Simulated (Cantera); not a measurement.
## CH3SiH3 + C3H8 + H2 (silicon carbide growth)

A closed system holds: 1 mol CH3SiH3, 0.038 mol C3H8, 81 mol H2.

Cantera equilibrium calculation (NASA polynomials, part measured and part estimated; ideal gas, pure solids and liquids). Candidate condensed phases: C, C6H6, C7H8, C8H18, Si, SiC; 87 gas species. The feed counts by its element totals alone. Equilibrium is a limit: real reactors are often held back by kinetics, nucleation or transport.

Stable condensed phases:

```
T in °C \ P in Pa
            100    220    460   1000   2200   4600  10000  22000  46000 100000
   1402       A      A      A      A      A      A      A      A      A      A
   1352       A      A      A      A      A      A      A      A      A      B
   1302       A      A      A      A      A      A      A      A      A      B
   1252       A      A      A      A      A      A      A      A      A      B
   1202       A      A      A      A      A      A      A      A      A      B
   1152       A      A      A      A      A      A      A      A      B      B
   1102       A      A      A      A      A      A      A      A      B      B
   1052       A      A      A      A      A      A      A      B      B      B
   1002       A      A      A      A      A      A      A      B      B      B
    952       A      A      A      A      A      A      A      B      B      B
    902       A      A      A      A      A      A      B      B      B      B
```

A: C + SiC; B: SiC.
